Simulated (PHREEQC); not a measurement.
A solution holds 0.0016 mol/kgw FeCl3, 0.0005 mol/kgw H3AsO4, 3.9e-05 mol/kgw NaF, 0.026 mol/kgw Na2SO4 and 0.0012 mol/kgw TMAH, at 25 °C. Closed to the air; pH follows from the charge balance.

Equilibrium calculation in PHREEQC: ion-association model, wateq4f.dat.

```json
{
  "pH": "3.71",
  "ionic_strength": "0.0766 mol/kgw",
  "total_alkalinity": "-2.50 meq/kg"
}
```

| species | molality | activity | log γ |
|---|---|---|---|
| Na+ | 0.0498 | 0.0397 | -0.098 |
| SO4-2 | 0.0227 | 0.00920 | -0.391 |
| Cl- | 0.00480 | 0.00376 | -0.106 |
| NaSO4- | 0.00228 | 0.00183 | -0.095 |
| (CH3)4N+ | 0.00120 | 0.000946 | -0.104 |
| FeSO4+ | 0.000603 | 0.000482 | -0.097 |
| H2AsO4- | 0.000485 | 0.000386 | -0.099 |
| FeOH+2 | 0.000389 | 0.000159 | -0.388 |
| Fe(OH)2+ | 0.000338 | 0.000272 | -0.095 |
| H+ | 0.000231 | 0.000193 | -0.078 |
| HSO4- | 0.000218 | 0.000173 | -0.100 |
| Fe(SO4)2- | 0.000122 | 9.71e-5 | -0.099 |

Precipitation was switched off in this run. The solution is supersaturated, for example in Jarosite-Na, Fe(OH)3(a), so a real one may precipitate; this is no full list. The database's scorodite may be far more soluble than the real mineral, and it has no iron arsenate complexes; the constant wasn't checked at its source. (CH3)4N+ isn't in the database: it is added as a free cation with an ion size of 4 Å. Fluoro complexes past AlF4- and FeF3 are missing from the database.
